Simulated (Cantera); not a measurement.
Cantera run:

```python
import numpy as np
import cantera as ct

gas_names = [...]  # 113 gases of nasa_gas.yaml made of C, F, H, Si
cond_names = """
    C(gr) C6H6(L) C7H8(L) C8H18(L),n-octa Si(cr) Si(L) SiC(b)
""".split()


# ... load() reads the species with a 1 bar reference pressure and builds the phases ...
atoms = {
    'SiF4': {'Si': 1, 'F': 4},
    'C3H8': {'C': 3, 'H': 8},
    'H2': {'H': 2},
}
top_T = {'C(gr)': 4500, 'SiC(b)': 3050}  # K; cautious upper limits of use, not melting points


# ... equilibrate(T, P, feed) seeds the gas with the atoms and calls Mixture.equilibrate('TP', solver="vcs", rtol=1e-11, max_steps=5000) ...
results = []
P = 5800  # Pa
for T in [998, 1148, 1298, 1448, 1598, 1748, 1898, 2048, 2198, 2348]:
    for m in [5.2, 6.8, 8.7, 11, 15, 19, 24, 31, 40, 52, 67, 87, 110]:
        feed = {'SiF4': 1, 'C3H8': 0.034, 'H2': m}  # mol
        mix = equilibrate(T, P, feed)
        results.append((T, P, feed, dict(zip(mix.species_names, mix.species_moles))))

for T, P, feed, n in results:
    print(f"{T:7g} {feed['H2']:10.4g}  " + (" + ".join(c for c in cond_names if n.get(c, 0) > 1e-12) or "gas only"))
```

Output:

```
    998        5.2  C(gr)
    998        6.8  C(gr)
    998        8.7  C(gr)
    998         11  C(gr)
    998         15  C(gr)
    998         19  C(gr)
    998         24  gas only
    998         31  gas only
    998         40  gas only
    998         52  gas only
    998         67  gas only
    998         87  gas only
    998        110  gas only
   1148        5.2  C(gr)
   1148        6.8  C(gr)
   1148        8.7  C(gr)
   1148         11  C(gr)
   1148         15  C(gr)
   1148         19  C(gr)
   1148         24  C(gr)
   1148         31  C(gr)
   1148         40  C(gr)
   1148         52  C(gr) + SiC(b)
   1148         67  C(gr) + SiC(b)
   1148         87  SiC(b)
   1148        110  SiC(b)
   1298        5.2  C(gr)
   1298        6.8  C(gr)
   1298        8.7  C(gr)
   1298         11  C(gr)
   1298         15  C(gr) + SiC(b)
   1298         19  C(gr) + SiC(b)
   1298         24  C(gr) + SiC(b)
   1298         31  C(gr) + SiC(b)
   1298         40  C(gr) + SiC(b)
   1298         52  C(gr) + SiC(b)
   1298         67  C(gr) + SiC(b)
   1298         87  C(gr) + SiC(b)
   1298        110  C(gr) + SiC(b)
   1448        5.2  C(gr)
   1448        6.8  C(gr)
   1448        8.7  C(gr) + SiC(b)
   1448         11  C(gr) + SiC(b)
   1448         15  C(gr) + SiC(b)
   1448         19  C(gr) + SiC(b)
   1448         24  C(gr) + SiC(b)
   1448         31  C(gr) + SiC(b)
   1448         40  C(gr) + SiC(b)
   1448         52  C(gr) + SiC(b)
   1448         67  C(gr) + SiC(b)
   1448         87  SiC(b)
   1448        110  SiC(b)
   1598        5.2  C(gr)
   1598        6.8  C(gr)
   1598        8.7  C(gr) + SiC(b)
   1598         11  C(gr) + SiC(b)
   1598         15  C(gr) + SiC(b)
   1598         19  C(gr) + SiC(b)
   1598         24  C(gr) + SiC(b)
   1598         31  C(gr) + SiC(b)
   1598         40  C(gr) + SiC(b)
   1598         52  SiC(b)
   1598         67  SiC(b)
   1598         87  SiC(b)
   1598        110  SiC(b)
   1748        5.2  C(gr)
   1748        6.8  C(gr)
   1748        8.7  C(gr)
   1748         11  C(gr)
   1748         15  C(gr) + SiC(b)
   1748         19  C(gr) + SiC(b)
   1748         24  C(gr) + SiC(b)
   1748         31  SiC(b)
   1748         40  SiC(b)
   1748         52  SiC(b)
   1748         67  SiC(b)
   1748         87  SiC(b)
   1748        110  SiC(b)
   1898        5.2  C(gr)
   1898        6.8  C(gr)
   1898        8.7  C(gr)
   1898         11  C(gr)
   1898         15  C(gr) + SiC(b)
   1898         19  C(gr) + SiC(b)
   1898         24  C(gr) + SiC(b)
   1898         31  SiC(b)
   1898         40  SiC(b)
   1898         52  SiC(b)
   1898         67  SiC(b)
   1898         87  SiC(b)
   1898        110  SiC(b)
   2048        5.2  C(gr)
   2048        6.8  C(gr)
   2048        8.7  C(gr)
   2048         11  C(gr)
   2048         15  C(gr)
   2048         19  C(gr) + SiC(b)
   2048         24  SiC(b)
   2048         31  SiC(b)
   2048         40  SiC(b)
   2048         52  SiC(b)
   2048         67  SiC(b)
   2048         87  SiC(b)
   2048        110  SiC(b)
   2198        5.2  C(gr)
   2198        6.8  C(gr)
   2198        8.7  C(gr)
   2198         11  C(gr)
   2198         15  C(gr)
   2198         19  C(gr)
   2198         24  gas only
   2198         31  SiC(b)
   2198         40  SiC(b)
   2198         52  SiC(b)
   2198         67  SiC(b)
   2198         87  gas only
   2198        110  gas only
   2348        5.2  C(gr)
   2348        6.8  C(gr)
   2348        8.7  C(gr)
   2348         11  gas only
   2348         15  gas only
   2348         19  gas only
   2348         24  gas only
   2348         31  gas only
   2348         40  gas only
   2348         52  gas only
   2348         67  gas only
   2348         87  gas only
   2348        110  gas only
```

Method: chemical equilibrium by Gibbs-energy minimisation in Cantera with the NASA 1993 tables (ideal gas, pure condensed phases). The tables' values for SiF2, SiF3 are old estimates.
